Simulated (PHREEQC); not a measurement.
Part of a PHREEQC output (ion-association model, wateq4f.dat) (species under 1e-09 mol/kgw left out):

```
Initial solution 1.

-----------------------------Solution composition------------------------------

	Elements           Molality       Moles

	F                 9.903e-02   9.903e-02
	Na                3.500e-05   3.500e-05

----------------------------Description of solution----------------------------

                                       pH  =   2.126      Charge balance
                                       pe  =   4.000
                        Activity of water  =   0.998
                 Ionic strength (mol/kgw)  =   8.172e-03
                       Mass of water (kg)  =   1.000e+00
                 Total alkalinity (eq/kg)  =  -9.900e-02
                       Temperature (°C)  =  25.00
                  Electrical balance (eq)  =  -5.494e-17
 Percent error, 100*(Cat-|An|)/(Cat+|An|)  =  -0.00
                               Iterations  =   9
                                  Total H  = 1.111114e+02
                                  Total O  = 5.550622e+01

----------------------------Distribution of species----------------------------

                                               Log       Log       Log    mole V
   Species          Molality    Activity  Molality  Activity     Gamma  cm³/mol

   H+              8.137e-03   7.483e-03    -2.090    -2.126    -0.036      0.00
   H2O             5.551e+01   9.984e-01     1.744    -0.001     0.000     18.07
F             9.903e-02
   HF              6.627e-02   6.640e-02    -1.179    -1.178     0.001     (0)
   H2F2            1.147e-02   1.149e-02    -1.941    -1.940     0.001     (0)
   F-              6.513e-03   5.916e-03    -2.186    -2.228    -0.042     (0)
   HF2-            1.659e-03   1.507e-03    -2.780    -2.822    -0.042     (0)
   NaF             1.080e-07   1.082e-07    -6.967    -6.966     0.001     (0)
Na            3.500e-05
   Na+             3.489e-05   3.178e-05    -4.457    -4.498    -0.041     (0)
   NaF             1.080e-07   1.082e-07    -6.967    -6.966     0.001     (0)

------------------------------Saturation indices-------------------------------

  Phase               SI** log IAP   log K(298 K,   1 atm)

  H2(g)           -12.25    -15.40   -3.15  H2
  H2O(g)           -1.51     -0.00    1.51  H2O
  O2(g)           -58.69    -61.58   -2.89  O2

**For a gas, SI = log10(fugacity). Fugacity = pressure * phi / 1 atm.
  For ideal gases, phi = 1.
```

Problem. What share of the F does its main species hold, and what mean charge does dissolved F carry?

Solution. HF holds 67 % of the F; over all its species the charge per F is -0.08.

No solid was allowed to form. wateq4f.dat counts part of the HF as a dimer, H2F2, which phreeqc.dat doesn't know; its constant is uncertain. Rows of some solids may be left out of the saturation table. The pe isn't typed and stays at its default of 4, so the indices of metals, sulfur and redox gases mean little.
